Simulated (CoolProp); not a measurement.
CHF3 (R23) at 235.38 K and 0.0801 MPa flows at 18 m/s in a round tube of 10 mm bore and 45 µm roughness, fully developed (64/Re and Nu = 3.66 if laminar; Colebrook and Gnielinski if turbulent). Each further row changes one setting.

Values from CoolProp's reference Helmholtz-energy equation of state, Penoncello 2003.

| case | Reynolds number | Darcy friction factor | pressure drop (Pa/m) | heat-transfer coefficient (W/(m² K)) | mass flow (kg/h) |
|---|---|---|---|---|---|
| as stated | 44300 | 0.0316 | (withheld) | 153 | 14.8 |
| velocity 36 m/s | 88600 | 0.0305 | 5750 | (withheld) | 29.6 |
| diameter 20 mm | 88600 | 0.0259 | 610 | (withheld) | 59.2 |

Task: Fill in the missing entries.

Result: 
- as stated, pressure drop (Pa/m): 1490
- velocity 36 m/s, heat-transfer coefficient (W/(m² K)): 299
- diameter 20 mm, heat-transfer coefficient (W/(m² K)): 125

Viscosity comes from a separate model (Shan 2000). Thermal conductivity comes from a separate model (Shan 2000).
